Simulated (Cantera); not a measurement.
What does this Cantera script print?

```python
import numpy as np
import cantera as ct

gas_names = """
    O2 H2O
""".split()
cond_names = """
    Cu(cr) CuO(s) CuO2H2(s) Cu2O(s)
""".split()


# ... load() reads the species with a 1 bar reference pressure and builds the phases ...
species = {s.name: s for s in load("nasa_gas.yaml", gas_names) + load("nasa_condensed.yaml", cond_names)}
T = 1075
g = {n: (s.thermo.h(T) - T * s.thermo.s(T)) / (ct.gas_constant * T * np.log(10)) for n, s in species.items()}
valid = cond_names  # the entries whose range holds T


def stable(la, lb):
    # potentials (over RT ln 10) of the two non-metals from log10 p(O2) and log10 p(H2O) in bar
    mu = {}
    mu["O"] = (g["O2"] + la) / 2
    mu["H"] = (g["H2O"] + lb - 1 * mu["O"]) / 2
    cost = {}
    for n in valid:
        c = species[n].composition
        cost[n] = (g[n] - sum(c.get(e, 0) * m for e, m in mu.items())) / c["Cu"]
    return min(cost, key=cost.get)


results = []
for lb in [1, -1.1, -3.2, -5.3, -7.4, -9.5, -11.6, -13.7, -15.8, -17.9, -20]:
    row = [stable(la, lb) for la in [-28, -26.1, -24.3, -22.4, -20.5, -18.7, -16.8, -14.9, -13.1, -11.2, -9.3, -7.5, -5.6, -3.7, -1.9, 0]]
    results.append(row)
    print(f"{lb:6.1f}  " + " ".join(f"{valid.index(n):x}" for n in row))
print("key: " + ", ".join(f"{i:x} {n}" for i, n in enumerate(valid)))
```

Result:

```
   1.0  0 0 0 0 0 0 0 0 0 0 0 3 3 3 1 1
  -1.1  0 0 0 0 0 0 0 0 0 0 0 3 3 3 1 1
  -3.2  0 0 0 0 0 0 0 0 0 0 0 3 3 3 1 1
  -5.3  0 0 0 0 0 0 0 0 0 0 0 3 3 3 1 1
  -7.4  0 0 0 0 0 0 0 0 0 0 0 3 3 3 1 1
  -9.5  0 0 0 0 0 0 0 0 0 0 0 3 3 3 1 1
 -11.6  0 0 0 0 0 0 0 0 0 0 0 3 3 3 1 1
 -13.7  0 0 0 0 0 0 0 0 0 0 0 3 3 3 1 1
 -15.8  0 0 0 0 0 0 0 0 0 0 0 3 3 3 1 1
 -17.9  0 0 0 0 0 0 0 0 0 0 0 3 3 3 1 1
 -20.0  0 0 0 0 0 0 0 0 0 0 0 3 3 3 1 1
key: 0 Cu(cr), 1 CuO(s), 2 CuO2H2(s), 3 Cu2O(s)
```

Standard-state values (1 bar) from the NASA 1993 polynomials, evaluated with Cantera. Part of the grid cannot be reached: there another gas would pass 10 bar, or a non-metal would condense.
